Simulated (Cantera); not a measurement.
Mixture: C2H4 : O2 : N2 = 1 : 5.77 : 21.7 (molar parts), equivalence ratio 0.52, at 500000 Pa, adiabatic and at constant pressure. Ignition delay is the time to a rise of 400 K.

Detailed kinetics in Cantera: GRI-Mech 3.0 (53 species, 325 reactions). GRI-Mech 3.0 was tuned for natural gas; its chemistry of ethylene as a main component is partial and can be far from experiment.

### Question
What does this change do: constant volume in place of constant pressure?

### Answer
```
quantity                                               before      after
--------------------------------------------------  ---------  ---------
delay at 1150 K                                       2.50 ms    2.48 ms
delay at 1350 K                                       34.7 µs    32.8 µs
delay at 1550 K                                       8.47 µs    7.82 µs
delay at 1750 K                                       4.02 µs    3.68 µs
delay at 1950 K                                       2.36 µs    2.12 µs
apparent activation energy between 1750 and 1950 K  76 kJ/mol  78 kJ/mol
```
